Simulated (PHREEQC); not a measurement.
Solution (72 °C): 0.0012 mol MnSO4 and 0.12 mol SrBr2 per kg of water. Closed to the air; pH follows from the charge balance.

All values are PHREEQC results (ion-association model, wateq4f.dat), not measurements.

Each row changes one thing in this solution. Precipitation was switched off in this run.

```
case                                             pH  ionic strength (mol/kgw)
---------------------------------------------  ----  ------------------------
as made                                        6.19                     0.362
temperature from 72 to 75 °C                    ___                     0.362
SrBr2 from 0.12 to 0.24 mol/kgw                6.20                     0.722
MnSO4 replaced by Rb2SO4 at the same molality  6.35                     0.360
diluted 5-fold with water                       ___                    0.0725
SrBr2 left out                                  ___                   0.00396
MnSO4 left out                                 6.35                     0.360
temperature from 72 to 45 °C                   6.53                     0.362
```

Problem. What belongs in the gaps?

Solution. 
- temperature from 72 to 75 °C, pH: 6.16
- diluted 5-fold with water, pH: 6.30
- SrBr2 left out, pH: 6.12

The ionic strength passes 0.7 mol/kgw, the rough limit of the ion-association models, in SrBr2 from 0.12 to 0.24 mol/kgw. Complexes and solids missing from the database can't appear. Some of these states are supersaturated (in Celestite, for instance). At this temperature some constants are extrapolated from 25 °C, and those without enthalpy data are left unchanged.
